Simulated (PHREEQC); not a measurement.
Part of a PHREEQC output (ion-association model, wateq4f.dat) (species under 1e-09 mol/kgw left out):

```
Initial solution 1.

-----------------------------Solution composition------------------------------

	Elements           Molality       Moles

	Cl                1.400e-03   1.400e-03
	Cu(2)             1.500e-04   1.500e-04
	Mg                8.600e-05   8.600e-05
	S(6)              2.360e-04   2.360e-04

----------------------------Description of solution----------------------------

                                       pH  =   2.901      Charge balance
                                       pe  =   4.000
                        Activity of water  =   1.000
                 Ionic strength (mol/kgw)  =   2.145e-03
                       Mass of water (kg)  =   1.000e+00
                 Total alkalinity (eq/kg)  =  -1.400e-03
                       Temperature (°C)  =  85.00
                  Electrical balance (eq)  =   1.209e-13
 Percent error, 100*(Cat-|An|)/(Cat+|An|)  =   0.00
                               Iterations  =   8
                                  Total H  = 1.110138e+02
                                  Total O  = 5.550716e+01

----------------------------Distribution of species----------------------------

                                               Log       Log       Log    mole V
   Species          Molality    Activity  Molality  Activity     Gamma  cm³/mol

   H+              1.326e-03   1.256e-03    -2.877    -2.901    -0.023      0.00
   H2O             5.551e+01   9.999e-01     1.744    -0.000     0.000     18.60
Cl            1.400e-03
   Cl-             1.395e-03   1.316e-03    -2.855    -2.881    -0.025     (0)
   CuCl+           4.882e-06   4.607e-06    -5.311    -5.337    -0.025     (0)
   CuCl2           5.584e-09   5.587e-09    -8.253    -8.253     0.000     (0)
Cu(2)         1.500e-04
   Cu+2            1.412e-04   1.127e-04    -3.850    -3.948    -0.098     (0)
   CuCl+           4.882e-06   4.607e-06    -5.311    -5.337    -0.025     (0)
   CuSO4           3.919e-06   3.921e-06    -5.407    -5.407     0.000     (0)
   CuCl2           5.584e-09   5.587e-09    -8.253    -8.253     0.000     (0)
Mg            8.600e-05
   Mg+2            7.951e-05   6.343e-05    -4.100    -4.198    -0.098     (0)
   MgSO4           6.492e-06   6.495e-06    -5.188    -5.187     0.000     (0)
S(6)          2.360e-04
   SO4-2           1.517e-04   1.207e-04    -3.819    -3.918    -0.099     (0)
   HSO4-           7.389e-05   6.976e-05    -4.131    -4.156    -0.025     (0)
   MgSO4           6.492e-06   6.495e-06    -5.188    -5.187     0.000     (0)
   CuSO4           3.919e-06   3.921e-06    -5.407    -5.407     0.000     (0)

------------------------------Saturation indices-------------------------------

  Phase               SI** log IAP   log K(358 K,   1 atm)

  Antlerite       -12.45     -4.16    8.29  Cu3(OH)4SO4
  Atacamite        -7.12     -2.07    5.04  Cu2(OH)3Cl
  Brochantite     -17.65     -2.31   15.34  Cu4(OH)6SO4
  Brucite         -11.91      1.60   13.51  Mg(OH)2
  Chalcanthite     -5.40     -7.87   -2.46  CuSO4:5H2O
  Cu(OH)2          -4.91      1.85    6.77  Cu(OH)2
  CuOCuSO4        -13.17     -6.01    7.16  CuO:CuSO4
  CuSO4            -8.65     -7.87    0.78  CuSO4
  Epsomite         -6.32     -8.12   -1.79  MgSO4:7H2O
  H2(g)           -13.80    -17.17   -3.37  H2
  H2O(g)           -0.22     -0.00    0.22  H2O
  Langite         -14.23     -2.31   11.93  Cu4(OH)6SO4:H2O
  Melanothallite  -11.93     -9.71    2.22  CuCl2
  O2(g)           -38.81    -41.92   -3.11  O2
  Tenorite         -3.89      1.85    5.75  CuO

**For a gas, SI = log10(fugacity). Fugacity = pressure * phi / 1 atm.
  For ideal gases, phi = 1.
```

Question: What share of the S does its main species hold, and what mean charge does dissolved S carry?

Answer: SO4-2 holds 64 % of the S; over all its species the charge per S is -1.60.

Precipitation was switched off in this run. At this temperature some constants are extrapolated from 25 °C, and those without enthalpy data are left unchanged. Rows of some solids may be left out of the saturation table. The pe isn't typed and stays at its default of 4, so the indices of metals, sulfur and redox gases mean little. Solids whose constants lack an enthalpy keep their 25 °C log K in the table.
